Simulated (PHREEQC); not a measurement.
PHREEQC input (ion-association model, phreeqc.dat):

```
SOLUTION 1
  temp 25
  units mol/kgw
  pH 7 charge
  Cl 0.0091
  N(-3) 0.0091
END
```

Output (species under 1e-10 mol/kgw left out):

```
Initial solution 1.

-----------------------------Solution composition------------------------------

	Elements           Molality       Moles

	Cl                9.100e-03   9.100e-03
	N(-3)             9.100e-03   9.100e-03

----------------------------Description of solution----------------------------

                                       pH  =   5.684      Charge balance
                                       pe  =   4.000
    Specific Conductance (µS/cm,  25°C)  = 1280
                        Density (g/cm³)  =   0.99720
                               Volume (L)  =   1.00329
                        Activity of water  =   1.000
                 Ionic strength (mol/kgw)  =   9.100e-03
                       Mass of water (kg)  =   1.000e+00
                 Total alkalinity (eq/kg)  =  -1.364e-18
                       Temperature (°C)  =  25.00
                  Electrical balance (eq)  =   4.578e-18
 Percent error, 100*(Cat-|An|)/(Cat+|An|)  =   0.00
                               Iterations  =   6
                                  Total H  = 1.110488e+02
                                  Total O  = 5.550622e+01

----------------------------Distribution of species----------------------------

                                               Log       Log       Log    mole V
   Species          Molality    Activity  Molality  Activity     Gamma  cm³/mol

   H+              2.259e-06   2.070e-06    -5.646    -5.684    -0.038      0.00
   OH-             5.408e-09   4.889e-09    -8.267    -8.311    -0.044     -4.04
   H2O             5.551e+01   9.997e-01     1.744    -0.000     0.000     18.07
Cl            9.100e-03
   Cl-             9.100e-03   8.232e-03    -2.041    -2.084    -0.044     18.13
N(-3)         9.100e-03
   NH4+            9.098e-03   8.200e-03    -2.041    -2.086    -0.045     18.02
   NH3             2.253e-06   2.258e-06    -5.647    -5.646     0.001     24.42

------------------------------Saturation indices-------------------------------

  Phase               SI** log IAP   log K(298 K,   1 atm)

  H2(g)           -19.42    -22.52   -3.10  H2
  H2O(g)           -1.50     -0.00    1.50  H2O
  NH3(g)           -7.44     -5.65    1.80  NH3
  O2(g)           -44.45    -47.34   -2.89  O2

**For a gas, SI = log10(fugacity). Fugacity = pressure * phi / 1 atm.
  For ideal gases, phi = 1.
```

This is a speciation only: nothing precipitates in the calculation. Species that the database lacks are ignored. Rows of some solids may be left out of the saturation table. The pe isn't typed and stays at its default of 4, so the indices of metals, sulfur and redox gases mean little.
